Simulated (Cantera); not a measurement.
A closed system holds: 1 mol SiO₂, 0.066 mol C, 0.054 mol N₂, at 2148.15 K and 0.820 bar.

Cantera equilibrium calculation (NASA polynomials, part measured and part estimated; ideal gas, pure solids and liquids). Candidate condensed phases: C, Si, SiC, SiO₂, Si₂N₂O, Si₃N₄; 34 gas species. The tables hold silica as quartz up to 1696 K and as liquid above; real silica turns to tridymite and cristobalite and melts near 1996 K. Equilibrium is a limit: real reactors are often held back by kinetics, nucleation or transport.

Base state: SiO 0.355, CO 0.355, N₂ 0.290, CO₂ 0.000147, Si 1.79e-5 (mole fractions); condensed: SiO₂(l).

Q: What changes in the equilibrium state with this change: C from 0.066 to 0.0045 mol?

A: 
| species | before | after |
|---|---|---|
| N₂ | 0.290 | 0.857 |
| SiO | 0.355 | 0.0716 |
| CO | 0.355 | 0.0713 |
| Si | 1.79e-5 | 7.27e-7 |
| CO₂ | 0.000147 | 0.000146 |
| SiO₂(l), mol | 0.934 | 0.995 |

Q: What changes in the equilibrium state with this change: 0.028 mol CH₄ added?

A: 
```
species         before     after
------------  --------  --------
SiO              0.355     0.315
CO               0.355     0.315
H₂                   0     0.186
N₂               0.290     0.181
H                    0   0.00199
H₂O                  0  0.000442
HCN                  0   3.43e-5
Si             1.79e-5   1.41e-5
CO₂           0.000147  0.000146
SiO₂(l), mol     0.934     0.906
```
Further candidate phases: C₆H₆, C₇H₈, C₈H₁₈, H₂O.
